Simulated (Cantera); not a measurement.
Input: 1 mol acetone, 4.4 mol CO2, 20 mol H2, 0.069 mol H2O, at 1625 K and 2200000 Pa.

Cantera equilibrium calculation (NASA polynomials, part measured and part estimated; ideal gas, pure solids and liquids). Candidate condensed phases: C, C6H6, C7H8, C8H18, H2O; 110 gas species. The feed counts by its element totals alone. Rates play no part.

Base state: H2 0.683, CO 0.234, H2O 0.0735, CO2 0.00812, CH4 0.000542, H 1.24e-5 (mole fractions); condensed: gas only.

Question: What changes in the equilibrium state with this change: pressure from 2200000 Pa to 7100000 Pa?

Answer: 
```json
[
 {"species": "H2", "before": "0.683", "after": "0.676"},
 {"species": "CO", "before": "0.234", "after": "0.232"},
 {"species": "H2O", "before": "0.0735", "after": "0.0783"},
 {"species": "CH4", "before": "0.000542", "after": "0.00507"},
 {"species": "H", "before": "1.24e-5", "after": "6.89e-6"},
 {"species": "CO2", "before": "0.00812", "after": "0.00863"}
]
```
The ideal-gas law is rough above about 30 bar.
